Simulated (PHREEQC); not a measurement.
Part of a PHREEQC output (ion-association model, wateq4f.dat) (species under 1e-09 mol/kgw left out):

```
Initial solution 1.

-----------------------------Solution composition------------------------------

	Elements           Molality       Moles

	Fe(3)             1.180e-03   1.180e-03
	Ni                6.200e-04   6.200e-04
	S(6)              2.524e-01   2.524e-01

----------------------------Description of solution----------------------------

                                       pH  =   0.663      Charge balance
                                       pe  =   4.000
                        Activity of water  =   0.991
                 Ionic strength (mol/kgw)  =   3.115e-01
                       Mass of water (kg)  =   1.000e+00
                 Total alkalinity (eq/kg)  =  -5.024e-01
                       Temperature (°C)  =  25.00
                  Electrical balance (eq)  =   1.147e-11
 Percent error, 100*(Cat-|An|)/(Cat+|An|)  =   0.00
                               Iterations  =  14
                                  Total H  = 1.115124e+02
                                  Total O  = 5.651578e+01

----------------------------Distribution of species----------------------------

                                               Log       Log       Log    mole V
   Species          Molality    Activity  Molality  Activity     Gamma  cm³/mol

   H+              2.780e-01   2.171e-01    -0.556    -0.663    -0.107      0.00
   H2O             5.551e+01   9.910e-01     1.744    -0.004     0.000     18.07
Fe(3)         1.180e-03
   FeHSO4+2        6.328e-04   1.825e-04    -3.199    -3.739    -0.540     (0)
   FeSO4+          4.419e-04   3.139e-04    -3.355    -3.503    -0.149     (0)
   Fe(SO4)2-       6.866e-05   5.031e-05    -4.163    -4.298    -0.135     (0)
   Fe+3            3.620e-05   3.908e-06    -4.441    -5.408    -0.967     (0)
   FeOH+2          4.524e-07   1.152e-07    -6.345    -6.939    -0.594     (0)
Ni            6.200e-04
   Ni+2            4.480e-04   1.292e-04    -3.349    -3.889    -0.540     (0)
   NiSO4           1.717e-04   1.845e-04    -3.765    -3.734     0.031     (0)
   Ni(SO4)2-2      2.518e-07   7.259e-08    -6.599    -7.139    -0.540     (0)
S(6)          2.524e-01
   HSO4-           2.214e-01   1.546e-01    -0.655    -0.811    -0.156     (0)
   SO4-2           2.960e-02   7.326e-03    -1.529    -2.135    -0.607     (0)
   FeHSO4+2        6.328e-04   1.825e-04    -3.199    -3.739    -0.540     (0)
   FeSO4+          4.419e-04   3.139e-04    -3.355    -3.503    -0.149     (0)
   NiSO4           1.717e-04   1.845e-04    -3.765    -3.734     0.031     (0)
   Fe(SO4)2-       6.866e-05   5.031e-05    -4.163    -4.298    -0.135     (0)
   Ni(SO4)2-2      2.518e-07   7.259e-08    -6.599    -7.139    -0.540     (0)

------------------------------Saturation indices-------------------------------

  Phase               SI** log IAP   log K(298 K,   1 atm)

  Bunsenite       -15.02     -2.57   12.45  NiO
  Fe(OH)3(a)       -8.32     -3.43    4.89  Fe(OH)3
  Goethite         -2.43     -3.43   -1.00  FeOOH
  H2(g)            -9.33    -12.48   -3.15  H2
  H2O(g)           -1.51     -0.00    1.51  H2O
  Hematite         -2.84     -6.85   -4.01  Fe2O3
  JarositeH       -11.81    -17.20   -5.39  (H3O)Fe3(SO4)2(OH)6
  Maghemite       -13.23     -6.85    6.39  Fe2O3
  Morenosite       -3.69     -6.05   -2.36  NiSO4:7H2O
  Ni(OH)2         -13.37     -2.57   10.80  Ni(OH)2
  Ni4(OH)6SO4     -45.73    -13.73   32.00  Ni4(OH)6SO4
  O2(g)           -64.54    -67.43   -2.89  O2
  Retgersite       -4.01     -6.05   -2.04  NiSO4:6H2O

**For a gas, SI = log10(fugacity). Fugacity = pressure * phi / 1 atm.
  For ideal gases, phi = 1.
```

Task: What share of the Ni does its main species hold, and what mean charge does dissolved Ni carry?

Result: Ni+2 holds 72 % of the Ni; over all its species the charge per Ni is 1.44.

No solid was allowed to form. Complexes and solids missing from the database can't appear. Rows of some solids may be left out of the saturation table. The pe isn't typed and stays at its default of 4, so the indices of metals, sulfur and redox gases mean little.
